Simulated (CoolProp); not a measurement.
A single-stage vapour-compression cycle with the fluid: evaporating at 322.15 K (dew point), condensing at 359.15 K (bubble point), superheat 2 K, subcooling 5 K, compressor efficiency 0.65, no pressure losses. The same conditions are run with several fluids, on thermodynamics alone (safety and materials aside).

Values from CoolProp's reference Helmholtz-energy equation of state of each fluid (R124: de Vries 1995; dimethyl ether: Wu 2011; n-heptane: Span 2003; CF3OCH3 (HFE-143m): Akasaka 2012; n-pentane: Thol 2019; R142b: Lemmon 2006).

Rank R124, dimethyl ether, n-heptane, CF3OCH3 (HFE-143m), n-pentane, R142b by cooling COP, highest first.

n-heptane (5.02), n-pentane (4.92), R142b (4.68), dimethyl ether (4.61), R124 (4.42), CF3OCH3 (HFE-143m) (4.10)

| fluid | pressure ratio | discharge temperature (K) | refrigerating effect (kJ/kg) | volumetric capacity (kJ/m³) |
|---|---|---|---|---|
| R124 | 2.37 | 365.4 | 92.7 | 4270 |
| dimethyl ether | 2.25 | 376.2 | 277 | 6430 |
| n-heptane | 3.83 | 359.1 | 277 | 189 |
| CF3OCH3 (HFE-143m) | 2.29 | 368.3 | 103 | 5440 |
| n-pentane | 2.77 | 359.2 | 270 | 1180 |
| R142b | 2.36 | 369.3 | 140 | 4060 |

The compression ends wet for: n-heptane; n-pentane.
